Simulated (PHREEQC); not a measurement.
Make-up at 34 °C: 14 mmol/kgw MgCl2. Closed to the air; pH follows from the charge balance.

The numbers come from PHREEQC with the ion-association model, wateq4f.dat.

Each row changes one thing in this solution. Precipitation was switched off in this run.

```tsv
case	MgOH+ (mol/kgw)	SI of Brucite (Mg(OH)2)
as made	2.39e-7	-5.30
MgCl2 from 0.014 to 0.028 mol/kgw	3.39e-7	-5.26
diluted 100-fold with water	7.33e-9	-6.46
diluted 5-fold with water	9.05e-8	-5.52
diluted 10-fold with water	5.45e-8	-5.68
```

Species that the database lacks are ignored.
